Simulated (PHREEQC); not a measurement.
Part of a PHREEQC output (ion-association model, phreeqc.dat) (species under 1e-09 mol/kgw left out):

```
Initial solution 1.

-----------------------------Solution composition------------------------------

	Elements           Molality       Moles

	F                 1.319e-01   1.319e-01
	N(-3)             9.400e-04   9.400e-04
	P                 4.500e-03   4.500e-03
	Si                1.500e-04   1.500e-04

----------------------------Description of solution----------------------------

                                       pH  =   1.934      Charge balance
                                       pe  =   4.000
    Specific Conductance (µS/cm,  20°C)  = 4170
                        Density (g/cm³)  =   0.99961
                               Volume (L)  =   1.00350
                        Activity of water  =   0.998
                 Ionic strength (mol/kgw)  =   1.400e-02
                       Mass of water (kg)  =   1.000e+00
                 Total alkalinity (eq/kg)  =  -1.354e-01
                       Temperature (°C)  =  20.00
                  Electrical balance (eq)  =  -7.698e-18
 Percent error, 100*(Cat-|An|)/(Cat+|An|)  =  -0.00
                               Iterations  =  18
                                  Total H  = 1.111600e+02
                                  Total O  = 5.552422e+01

----------------------------Distribution of species----------------------------

                                               Log       Log       Log    mole V
   Species          Molality    Activity  Molality  Activity     Gamma  cm³/mol

   H+              1.291e-02   1.165e-02    -1.889    -1.934    -0.044      0.00
   H2O             5.551e+01   9.975e-01     1.744    -0.001     0.000     18.05
F             1.319e-01
   HF              1.158e-01   1.162e-01    -0.936    -0.935     0.001     12.26
   F-              8.203e-03   7.266e-03    -2.086    -2.139    -0.053     -1.31
   HF2-            3.496e-03   3.106e-03    -2.456    -2.508    -0.051     21.89
   SiF6-2          1.500e-04   9.454e-05    -3.824    -4.024    -0.200     42.54
N(-3)         9.400e-04
   NH4+            9.400e-04   8.291e-04    -3.027    -3.081    -0.055     17.86
P             4.500e-03
   H3PO4           2.653e-03   2.661e-03    -2.576    -2.575     0.001     47.12
   H2PO4-          1.847e-03   1.648e-03    -2.734    -2.783    -0.049     33.41
   HPO4-2          1.354e-08   8.535e-09    -7.868    -8.069    -0.200      7.17
Si            1.500e-04
   SiF6-2          1.500e-04   9.454e-05    -3.824    -4.024    -0.200     42.54

------------------------------Saturation indices-------------------------------

  Phase               SI** log IAP   log K(293 K,   1 atm)

  Chalcedony      -10.23    -13.84   -3.61  SiO2
  H2(g)           -11.91    -15.00   -3.09  H2
  H2O(g)           -1.63     -0.00    1.63  H2O
  NH3(g)          -12.45    -10.55    1.90  NH3
  O2(g)           -61.18    -64.03   -2.85  O2
  Quartz           -9.79    -13.84   -4.06  SiO2
  SiO2(a)         -11.09    -13.84   -2.75  SiO2

**For a gas, SI = log10(fugacity). Fugacity = pressure * phi / 1 atm.
  For ideal gases, phi = 1.
```

### Question
What share of the P does its main species hold, and what mean charge does dissolved P carry?

### Answer
H3PO4 holds 59 % of the P; over all its species the charge per P is -0.41.

Precipitation was switched off in this run. SiF6-2 is the database's only silicon fluoride. Rows of some solids may be left out of the saturation table. The pe isn't typed and stays at its default of 4, so the indices of metals, sulfur and redox gases mean little. The printed conductance leaves out ions that have no diffusion coefficient in the database.
